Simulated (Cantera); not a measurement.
A perfectly stirred reactor is fed with CH₄ : O₂ : N₂ = 1 : 2.22 : 8.36 (molar parts), equivalence ratio 0.90, at 3380 Torr; it is adiabatic with a 575 K inlet, and is followed from long to short residence time, starting on the burning branch (τ in s: 0.08, 0.037, 0.017, 0.0079, 0.0037, 0.0017, 0.00079, 0.00037, 0.00017, 7.9e-05).

Detailed kinetics in Cantera: GRI-Mech 3.0 (53 species, 325 reactions).

**Question.** What does this change do: inlet temperature 575 to 725 K?

**Answer.** 
| quantity | before | after |
|---|---|---|
| blow-out, bracketed by the residence times tried | burning at 79.0 µs, the shortest tried | burning at 79.0 µs, the shortest tried |
| x(CH₄) at τ = 80.0 ms | 9.56e-7 | 6.20e-7 |
| x(O₂) at τ = 80.0 ms | 0.0189 | 0.0192 |
| x(H₂O₂) at τ = 80.0 ms | 2.30e-7 | 2.81e-7 |
| x(CH₂O) at τ = 80.0 ms | 1.69e-7 | 1.16e-7 |
| x(HCN) at τ = 80.0 ms | 1.51e-7 | 1.19e-7 |
| x(CH₄) at τ = 1.70 ms | 3.04e-5 | 2.25e-5 |
| x(O₂) at τ = 1.70 ms | 0.0220 | 0.0224 |
| x(H₂O₂) at τ = 1.70 ms | 2.98e-7 | 3.23e-7 |
| x(CH₂O) at τ = 1.70 ms | 5.50e-6 | 4.29e-6 |
| x(HCN) at τ = 1.70 ms | 7.11e-7 | 8.31e-7 |
